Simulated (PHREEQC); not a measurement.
Part of a PHREEQC output (ion-association model, phreeqc.dat) (species under 1e-09 mol/kgw left out):

```
Initial solution 1.

-----------------------------Solution composition------------------------------

	Elements           Molality       Moles

	Cl                1.040e-01   1.040e-01
	Fe(3)             1.700e-03   1.700e-03
	Mg                5.200e-02   5.200e-02
	N(5)              5.100e-03   5.100e-03

----------------------------Description of solution----------------------------

                                       pH  =   2.991      Charge balance
                                       pe  =   4.000
    Specific Conductance (µS/cm,  25°C)  = 10537
                        Density (g/cm³)  =   1.00144
                               Volume (L)  =   1.00394
                        Activity of water  =   0.997
                 Ionic strength (mol/kgw)  =   1.635e-01
                       Mass of water (kg)  =   1.000e+00
                 Total alkalinity (eq/kg)  =  -3.400e-03
                       Temperature (°C)  =  25.00
                  Electrical balance (eq)  =  -1.798e-16
 Percent error, 100*(Cat-|An|)/(Cat+|An|)  =  -0.00
                               Iterations  =  10
                                  Total H  = 1.110150e+02
                                  Total O  = 5.552278e+01

----------------------------Distribution of species----------------------------

                                               Log       Log       Log    mole V
   Species          Molality    Activity  Molality  Activity     Gamma  cm³/mol

   H+              1.268e-03   1.021e-03    -2.897    -2.991    -0.094      0.00
   H2O             5.551e+01   9.972e-01     1.744    -0.001     0.000     18.07
Cl            1.040e-01
   Cl-             1.037e-01   7.573e-02    -0.984    -1.121    -0.136     18.42
   FeCl+2          2.613e-04   8.344e-05    -3.583    -4.079    -0.496     (0)
   FeCl2+          3.755e-05   2.822e-05    -4.425    -4.549    -0.124     (0)
   FeCl3           2.058e-07   2.137e-07    -6.686    -6.670     0.016     (0)
Fe(3)         1.700e-03
   FeOH+2          7.202e-04   2.300e-04    -3.143    -3.638    -0.496     (0)
   FeCl+2          2.613e-04   8.344e-05    -3.583    -4.079    -0.496     (0)
   Fe+3            2.556e-04   3.648e-05    -3.592    -4.438    -0.845     (0)
   Fe2(OH)2+4      1.267e-04   1.424e-06    -3.897    -5.847    -1.949     (0)
   Fe(OH)2+        9.804e-05   7.436e-05    -4.009    -4.129    -0.120     (0)
   FeCl2+          3.755e-05   2.822e-05    -4.425    -4.549    -0.124     (0)
   Fe3(OH)4+5      2.458e-05   2.212e-08    -4.609    -7.655    -3.046     (0)
   FeCl3           2.058e-07   2.137e-07    -6.686    -6.670     0.016     (0)
   Fe(OH)3         9.007e-09   9.352e-09    -8.045    -8.029     0.016     (0)
Mg            5.200e-02
   Mg+2            5.200e-02   1.871e-02    -1.284    -1.728    -0.444    -20.99
N(5)          5.100e-03
   NO3-            5.100e-03   3.632e-03    -2.292    -2.440    -0.147     29.86

------------------------------Saturation indices-------------------------------

  Phase               SI** log IAP   log K(298 K,   1 atm)

  Fe(OH)3(a)       -0.36      4.53    4.89  Fe(OH)3
  Goethite          5.53      4.53   -1.00  FeOOH
  H2(g)           -14.03    -17.13   -3.10  H2
  H2O(g)           -1.50     -0.00    1.50  H2O
  Hematite         13.07      9.07   -4.01  Fe2O3
  O2(g)           -55.23    -58.12   -2.89  O2

**For a gas, SI = log10(fugacity). Fugacity = pressure * phi / 1 atm.
  For ideal gases, phi = 1.
```

**Question.** What share of the Fe does its main species hold, and what mean charge does dissolved Fe carry?

**Answer.** FeOH+2 holds 42 % of the Fe; over all its species the charge per Fe is 2.06.

This is a speciation only: nothing precipitates in the calculation. Saturation is exceeded, for instance for Hematite (slow to form), Goethite (slow to form); the values hold only as long as no solid forms. Complexes and solids missing from the database can't appear. Rows of some solids may be left out of the saturation table. The pe isn't typed and stays at its default of 4, so the indices of metals, sulfur and redox gases mean little.
